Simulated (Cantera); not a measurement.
Input (Python, Cantera) and output of one run.

```python
import numpy as np
import cantera as ct

gas_names = """
    C CF CF2 CF3 CF4 CH CHF3 CH2 CH2F2 CH3 CH3F CH4 C2 C2F2 C2F4 C2H C2HF C2H2,acetylene C2H2,vinylidene
    C2H3,vinyl C2H4 C2H5 C2H6 C3 C3H3,propargyl C3H4,allene C3H4,propyne C3H4,cyclo- C3H5,allyl
    C3H6,propylene C3H6,cyclo- C3H7,n-propyl C3H7,i-propyl C3H8 C4 C4H2 C4H4,1,3-cyclo- C4H6,butadiene
    C4H6,2-butyne C4H6,cyclo- C4H8,1-butene C4H8,cis2-buten C4H8,tr2-butene C4H8,isobutene C4H8,cyclo-
    C4H9,n-butyl C4H9,i-butyl C4H9,s-butyl C4H9,t-butyl C4H10,isobutane C4H10,n-butane C5 C5H6,1,3cyclo-
    C5H8,cyclo- C5H10,1-pentene C5H10,cyclo- C5H11,pentyl C5H11,t-pentyl C5H12,n-pentane C5H12,i-pentane
    CH3C(CH3)2CH3 C6H2 C6H5,phenyl C6H6 C6H10,cyclo- C6H12,1-hexene C6H12,cyclo- C6H13,n-hexyl
    C7H7,benzyl C7H8 C7H14,1-heptene C7H15,n-heptyl C7H16,n-heptane C8H8,styrene C8H10,ethylbenz
    C8H16,1-octene C8H17,n-octyl C8H18,isooctane C8H18,n-octane C9H19,n-nonyl C10H8,naphthale
    C10H21,n-decyl C12H9,o-bipheny C12H10,bipheny F F2 H HF H2 H2F2 H3F3 H4F4 H5F5 H6F6 H7F7
""".split()
cond_names = """
    C(gr) C6H6(L) C7H8(L) C8H18(L),n-octa
""".split()


def load(file, names, dense=False):
    # The tables refer to 1 bar. Condensed volumes are neglected.
    table = {s.name: s for s in ct.Species.list_from_file(file)}
    out = []
    for n in names:
        d = dict(table[n].input_data)
        d["thermo"] = dict(d["thermo"], **{"reference-pressure": 1e5})
        if dense:
            d["equation-of-state"] = {"model": "constant-volume", "density": "1e6 g/cm^3"}
        out.append(ct.Species.from_dict(d))
    return out


gas = ct.Solution(thermo="ideal-gas", species=load("nasa_gas.yaml", gas_names))
cond = {s.name: ct.Solution(thermo="fixed-stoichiometry", species=[s], name=s.name)
        for s in load("nasa_condensed.yaml", cond_names, dense=True)}
atoms = {
    'CH2F2': {'C': 1, 'H': 2, 'F': 2},
    'H2': {'H': 2},
}
top_T = {'C(gr)': 4500}  # K; cautious upper limits of use, not melting points


def equilibrate(T, P, feed):
    n = {}
    for name, mol in feed.items():
        for a, k in atoms[name].items():
            n[a] = n.get(a, 0.0) + k * mol
    gas.TPX = T, P, n
    mass = sum(n.values()) * gas.mean_molecular_weight
    gas.equilibrate("TP")
    valid = [c for c in cond.values() if c.min_temp <= T <= top_T.get(c.name, c.max_temp)]
    mix = ct.Mixture([(gas, mass / gas.mean_molecular_weight)] + [(c, 0.0) for c in valid])
    mix.T, mix.P = T, P
    mix.equilibrate("TP", solver="vcs", rtol=1e-11, max_steps=5000)
    return mix


results = []
T = 3098  # K
P = 133.322  # Pa
for m in [0.99, 2.9, 4.8, 6.7, 8.6, 10, 12, 14, 16, 18]:
    feed = {'CH2F2': 1, 'H2': m}  # mol
    mix = equilibrate(T, P, feed)
    results.append((T, P, feed, dict(zip(mix.species_names, mix.species_moles))))

top = {s: max(r[3][s] / sum(r[3][g] for g in gas_names) for r in results) for s in gas_names}
cols = sorted((s for s in top if top[s] > 0.0001), key=lambda s: -top[s])[:6]
seen = [c for c in cond_names if any(r[3].get(c, 0) > 1e-12 for r in results)]
print("log10 of partial pressures in bar; condensed amounts in mol")
print(f"{'n(H2)':>10s}" + "".join(f"{s[:9]:>10s}" for s in cols + seen))
for T, P, feed, n in results:
    ng = sum(n[g] for g in gas_names)
    print(f"{feed['H2']:10.4g}" + "".join(f"{np.log10(max(n[s] / ng * P / 1e5, 1e-99)):10.3f}" for s in cols)
          + "".join(f"{n.get(c, 0):10.4g}" for c in seen))
```

Result:

```
log10 of partial pressures in bar; condensed amounts in mol
     n(H2)         H        HF         F        C3         C        H2
      0.99    -3.171    -3.460    -3.773    -4.251    -4.298    -4.991
       2.9    -3.032    -3.652    -4.103    -4.541    -4.394    -4.715
       4.8    -2.986    -3.792    -4.290    -4.744    -4.462    -4.621
       6.7    -2.962    -3.900    -4.421    -4.902    -4.515    -4.574
       8.6    -2.948    -3.986    -4.522    -5.034    -4.559    -4.545
        10    -2.940    -4.040    -4.583    -5.118    -4.587    -4.531
        12    -2.932    -4.107    -4.658    -5.227    -4.623    -4.515
        14    -2.927    -4.166    -4.722    -5.323    -4.655    -4.504
        16    -2.922    -4.217    -4.778    -5.411    -4.684    -4.495
        18    -2.919    -4.263    -4.828    -5.491    -4.711    -4.488
```

Cantera equilibrium calculation (NASA polynomials, part measured and part estimated; ideal gas, pure solids and liquids).
